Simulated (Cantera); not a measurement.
A perfectly stirred reactor is fed with C₂H₆ : O₂ : N₂ = 1 : 5.93 : 22.3 (molar parts), equivalence ratio 0.59, at 7500 Torr; it is adiabatic with a 500 K inlet, and is followed from long to short residence time, starting on the burning branch (τ in s: 0.043, 0.02, 0.0088, 0.004, 0.0018, 0.00081, 0.00037, 0.00017, 7.5e-05, 3.4e-05).

Cantera simulation using GRI-Mech 3.0 (53 species, 325 reactions); the numbers are that mechanism's predictions, not measurements.

Problem. Predict: blow-out, bracketed by the residence times tried; x(C₂H₆) at τ = 43.0 ms; x(O₂) at τ = 43.0 ms; x(CH₄) at τ = 43.0 ms; x(CO₂) at τ = 43.0 ms; x(H₂) at τ = 43.0 ms; x(C₂H₆) at τ = 0.810 ms; x(O₂) at τ = 0.810 ms; x(CH₄) at τ = 0.810 ms; x(CO₂) at τ = 0.810 ms; x(H₂) at τ = 0.810 ms.

Solution. 
* **blow-out, bracketed by the residence times tried**: burning at 0.170 ms, out at 75.0 µs
* **x(C₂H₆) at τ = 43.0 ms**: 7.95e-7
* **x(O₂) at τ = 43.0 ms**: 0.0817
* **x(CH₄) at τ = 43.0 ms**: 2.56e-7
* **x(CO₂) at τ = 43.0 ms**: 0.0671
* **x(H₂) at τ = 43.0 ms**: 1.86e-5
* **x(C₂H₆) at τ = 0.810 ms**: 1.64e-5
* **x(O₂) at τ = 0.810 ms**: 0.0828
* **x(CH₄) at τ = 0.810 ms**: 1.87e-6
* **x(CO₂) at τ = 0.810 ms**: 0.0645
* **x(H₂) at τ = 0.810 ms**: 0.000192
